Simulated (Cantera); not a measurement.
Standard-state values (1 bar) from the NASA 1993 polynomials, evaluated with Cantera. Values are per mole of reaction as written; species without (g) are pure solids or liquids, kept so even where they would boil at 1 bar.

3 H₂O(g) + 2 NO(g) + 5 Hg(g) → 5 HgO + 2 NH₃(g)

```tsv
T (K)	ΔH° (kJ)	ΔS° (J/K)	ΔG° (kJ)	log10 K
523	-297.8	-1097.3	276.1	-27.57
623	…	…	…	…
723	-280.2	-1068.9	492.6	-35.59
823	…	…	…	…
923	-259.1	-1043.3	703.8	-39.83
```

Q: Complete the blanks.

A: 
- 623, ΔH° (kJ): -289.6
- 623, ΔS° (J/K): -1082.9
- 623, ΔG° (kJ): 385.1
- 623, log10 K: -32.28
- 823, ΔH° (kJ): -269.9
- 823, ΔS° (J/K): -1055.7
- 823, ΔG° (kJ): 598.9
- 823, log10 K: -38.01
